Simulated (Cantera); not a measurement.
Counterflow diffusion flame

A counterflow diffusion flame at 0.345 atm, nozzles 20 mm apart: fuel side 43.5 % C₂H₄, 56.5 % N₂ at 348 K, oxidiser side 20.0 % O₂, 80.0 % N₂ at 450 K, fuel mass flux 1.3 times the oxidiser's; mixture-averaged transport, no radiation.

Detailed kinetics in Cantera: GRI-Mech 3.0 (53 species, 325 reactions). GRI-Mech 3.0 was tuned for natural gas; its chemistry of ethylene as a main component is partial and can be far from experiment. GRI-Mech 3.0 has no aromatics or soot, which form on the fuel side of real flames. The maximum strain rate includes the flame's own expansion and is several times the mean.

```
oxidiser flux (kg/m²/s)  max strain (1/s)  mean strain (1/s)  T max (K)  peak x OH  peak x H  peak x NO  peak x CO  peak x C₂H₂
-----------------------  ----------------  -----------------  ---------  ---------  --------  ---------  ---------  -----------
0.087                                 187               32.8       1941    0.00599   0.00651   0.000226     0.0728       0.0548
0.11                                  228               41.5       1927    0.00582   0.00665   0.000210     0.0724       0.0538
0.13                                  263               49.0       1917    0.00573   0.00675   0.000199     0.0723       0.0531
0.16                                  316               60.4       1903    0.00558   0.00686   0.000183     0.0722       0.0521
0.19                                  367               71.7       1893    0.00547   0.00693   0.000170     0.0724       0.0512
0.24                                  450               90.5       1877    0.00528   0.00701   0.000152     0.0729       0.0497
0.29                                  532                109       1862    0.00511   0.00704   0.000136     0.0735       0.0482
0.36                                  643                136       1843    0.00488   0.00701   0.000116     0.0745       0.0461
0.43                                  752                162       1825    0.00466   0.00695   0.000100     0.0758       0.0442
0.53                                  903                200       1802    0.00437   0.00681    8.09e-5     0.0777       0.0414
```
x: mole fraction; the columns are a selection and need not sum to one.
